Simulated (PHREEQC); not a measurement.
Part of a PHREEQC output (ion-association model, wateq4f.dat) (species under 1e-09 mol/kgw left out):

```
Initial solution 1.

-----------------------------Solution composition------------------------------

	Elements           Molality       Moles

	As(5)             5.000e-06   5.000e-06
	Cu(2)             2.000e-02   2.000e-02
	Na                8.400e-02   8.400e-02
	S(6)              6.370e-02   6.370e-02

----------------------------Description of solution----------------------------

                                       pH  =   2.966      Charge balance
                                       pe  =   4.000
                        Activity of water  =   0.997
                 Ionic strength (mol/kgw)  =   1.551e-01
                       Mass of water (kg)  =   1.000e+00
                 Total alkalinity (eq/kg)  =  -3.405e-03
                       Temperature (°C)  =  25.00
                  Electrical balance (eq)  =  -8.604e-16
 Percent error, 100*(Cat-|An|)/(Cat+|An|)  =  -0.00
                               Iterations  =  10
                                  Total H  = 1.110158e+02
                                  Total O  = 5.576104e+01

----------------------------Distribution of species----------------------------

                                               Log       Log       Log    mole V
   Species          Molality    Activity  Molality  Activity     Gamma  cm³/mol

   H+              1.338e-03   1.081e-03    -2.874    -2.966    -0.093      0.00
   H2O             5.551e+01   9.974e-01     1.744    -0.001     0.000     18.07
As(5)         5.000e-06
   H2AsO4-         4.318e-06   3.273e-06    -5.365    -5.485    -0.120     (0)
   H3AsO4          6.809e-07   7.057e-07    -6.167    -6.151     0.016     (0)
Cu(2)         2.000e-02
   CuSO4           1.010e-02   1.047e-02    -1.996    -1.980     0.016     (0)
   Cu+2            9.897e-03   3.493e-03    -2.005    -2.457    -0.452     (0)
   CuOH+           4.373e-08   3.224e-08    -7.359    -7.492    -0.132     (0)
   Cu2(OH)2+2      1.378e-09   4.548e-10    -8.861    -9.342    -0.482     (0)
Na            8.400e-02
   Na+             7.827e-02   5.928e-02    -1.106    -1.227    -0.121     (0)
   NaSO4-          5.727e-03   4.362e-03    -2.242    -2.360    -0.118     (0)
S(6)          6.370e-02
   SO4-2           4.580e-02   1.468e-02    -1.339    -1.833    -0.494     (0)
   CuSO4           1.010e-02   1.047e-02    -1.996    -1.980     0.016     (0)
   NaSO4-          5.727e-03   4.362e-03    -2.242    -2.360    -0.118     (0)
   HSO4-           2.066e-03   1.543e-03    -2.685    -2.812    -0.127     (0)

------------------------------Saturation indices-------------------------------

  Phase               SI** log IAP   log K(298 K,   1 atm)

  Antlerite        -5.63      2.66    8.29  Cu3(OH)4SO4
  As2O5(cr)       -20.53    -12.30    8.23  As2O5
  Brochantite      -9.21      6.13   15.34  Cu4(OH)6SO4
  Chalcanthite     -1.66     -4.30   -2.64  CuSO4:5H2O
  Cu(OH)2          -5.17      3.47    8.64  Cu(OH)2
  Cu3(AsO4)2:6w    -8.98    -44.10  -35.12  Cu3(AsO4)2:6H2O
  CuOCuSO4        -12.35     -0.82   11.53  CuO:CuSO4
  CuSO4            -7.30     -4.29    3.01  CuSO4
  H2(g)           -13.93    -17.08   -3.15  H2
  H2O(g)           -1.51     -0.00    1.51  H2O
  Langite         -10.66      6.13   16.79  Cu4(OH)6SO4:H2O
  Mirabilite       -3.18     -4.30   -1.11  Na2SO4:10H2O
  O2(g)           -55.32    -58.22   -2.89  O2
  Tenorite         -4.15      3.47    7.62  CuO
  Thenardite       -4.11     -4.29   -0.18  Na2SO4

**For a gas, SI = log10(fugacity). Fugacity = pressure * phi / 1 atm.
  For ideal gases, phi = 1.
```

Q: What share of the S does its main species hold, and what mean charge does dissolved S carry?

A: SO4-2 holds 72 % of the S; over all its species the charge per S is -1.56.

No solid was allowed to form. Species that the database lacks are ignored. The database has no arsenate complexes of Cu. Rows of some solids may be left out of the saturation table. The pe isn't typed and stays at its default of 4, so the indices of metals, sulfur and redox gases mean little.
